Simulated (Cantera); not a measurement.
Input: 1 mol FeS₂, a varied amount of H₂, equilibrated at 13.0 Pa.

Method: chemical equilibrium by Gibbs-energy minimisation in Cantera with the NASA 1993 tables (ideal gas, pure condensed phases). Candidate condensed phases: Fe, FeS, FeS₂, S; 8 gas species. Metal and sulfide melt together well below either melting point, which pure phases cannot show. Mutual solubility and eutectic melting of coexisting phases are not modelled. FeS: taken at fixed stoichiometry. Kinetics and transport are ignored.

Stable condensed phases, one row left out:

```
T in K \ n(H₂) in mol
           77  100  140  180  240  320  430  570  760 1000 1300 1800 2400
   2100     A    A    A    A    A    A    A    A    A    A    A    A    A
   2000     A    A    A    A    A    A    A    A    A    A    A    A    A
   1900     A    A    A    A    A    A    A    A    A    A    A    A    A
   1800     A    A    A    A    A    A    A    A    A    A    A    A    A
   1700     A    A    A    A    A    A    A    A    A    A    A    A    A
   1600     B    B    A    A    A    A    A    A    A    A    A    A    A
   1500     B    B    B    B    B    B    B    B    B    A    A    A    A
   1400     B    B    B    B    B    B    B    B    B    B    B    B    B
   1200     C    C    C    C    D    D    B    B    B    B    B    B    B
   1100     C    C    C    C    C    C    C    D    D    B    B    B    B
   1000     C    C    C    C    C    C    C    C    C    D    D    D    B
    900     C    C    C    C    C    C    C    C    C    C    C    C    D
    800     C    C    C    C    C    C    C    C    C    C    C    C    C
```

A: gas only; B: Fe; C: FeS; D: Fe + FeS.

### Question
Give the row for 1300 K.

### Answer
77: Fe + FeS; 100: Fe + FeS; 140: Fe + FeS; 180: Fe; 240: Fe; 320: Fe; 430: Fe; 570: Fe; 760: Fe; 1000: Fe; 1300: Fe; 1800: Fe; 2400: Fe.
